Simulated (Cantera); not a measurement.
Cantera run, input and output.

```python
import numpy as np
import cantera as ct

gas = ct.Solution("gri30.yaml")
gas.TPX = 550, 13332, {'C2H6': 1, 'O2': 2.92, 'N2': 11}
flame = ct.FreeFlame(gas, width=0.16)
flame.set_refine_criteria(ratio=3, slope=0.08, curve=0.16)
flame.transport_model = "mixture-averaged"
flame.solve(loglevel=0, auto=True)
flame.transport_model = "multicomponent"
flame.soret_enabled = True
flame.solve(loglevel=0, refine_grid=True)
z, T = flame.grid, flame.T
thick = (T[-1] - T[0]) / np.gradient(T, z).max()
show = ['C2H6', 'O2', 'CH2O', 'NO', 'C2H4', 'H']
print(f"laminar burning velocity  {flame.velocity[0] * 100:.3f} cm/s")
print(f"burnt temperature         {T[-1]:.1f} K")
print(f"thermal thickness         {thick * 1e3:.4f} mm")
print(f"grid points               {len(z)}")
z0 = z[flame.heat_release_rate.argmax()]
print(f"{'z/mm':>9s}{'T/K':>9s}{'u/(m/s)':>9s}" + "".join(f"{s:>11s}" for s in show))
rows = []
for k in (-3, -2, -1.5, -1, -0.5, -0.25, 0, 0.25, 0.5, 1, 2, 4, 8):
    zz = z0 + k * thick
    rows.append([k * thick, np.interp(zz, z, T), np.interp(zz, z, flame.velocity),
                 *(np.interp(zz, z, flame.X[gas.species_index(s)]) for s in show)])
    print(f"{rows[-1][0] * 1e3:9.3f}{rows[-1][1]:9.1f}{rows[-1][2]:9.3f}" + "".join(f"{x:11.3e}" for x in rows[-1][3:]))
```

Result:

```
laminar burning velocity  142.641 cm/s
burnt temperature         2298.0 K
thermal thickness         1.9041 mm
grid points               162
     z/mm      T/K  u/(m/s)       C2H6         O2       CH2O         NO       C2H4          H
   -5.712    550.1    1.428  6.696e-02  1.955e-01  1.501e-07  2.878e-10  2.861e-07  1.050e-10
   -3.808    551.5    1.435  6.682e-02  1.949e-01  2.700e-06  3.984e-09  5.183e-06  7.238e-09
   -2.856    557.6    1.455  6.662e-02  1.940e-01  1.746e-05  2.157e-08  3.389e-05  9.668e-08
   -1.904    608.9    1.602  6.544e-02  1.890e-01  1.971e-04  2.101e-07  3.938e-04  1.960e-06
   -0.952    998.4    2.709  4.814e-02  1.527e-01  1.818e-03  2.643e-06  4.001e-03  1.036e-04
   -0.476   1409.3    3.946  2.032e-02  1.082e-01  2.187e-03  6.593e-06  6.828e-03  1.037e-03
    0.000   1790.3    5.142  1.512e-03  5.940e-02  9.896e-04  1.400e-05  3.349e-03  5.507e-03
    0.476   1963.9    5.677  1.025e-05  2.962e-02  1.759e-04  2.527e-05  2.782e-04  1.134e-02
    0.952   2005.3    5.789  1.458e-08  1.715e-02  1.575e-05  3.470e-05  8.128e-06  1.507e-02
    1.904   2023.6    5.816  8.859e-14  1.065e-02  7.995e-08  4.267e-05  5.819e-09  1.766e-02
    3.808   2037.3    5.837  3.539e-17  8.934e-03  7.229e-11  4.664e-05  1.062e-13  1.817e-02
    7.616   2053.3    5.873  4.848e-18  8.372e-03  5.904e-11  5.084e-05  3.413e-17  1.741e-02
   15.233   2078.9    5.935  3.063e-18  7.721e-03  6.011e-11  5.909e-05  2.092e-17  1.583e-02
```

Cantera simulation using GRI-Mech 3.0 (53 species, 325 reactions); the numbers are that mechanism's predictions, not measurements. Burning velocities carry a grid error of a few per cent, more on coarse grids.
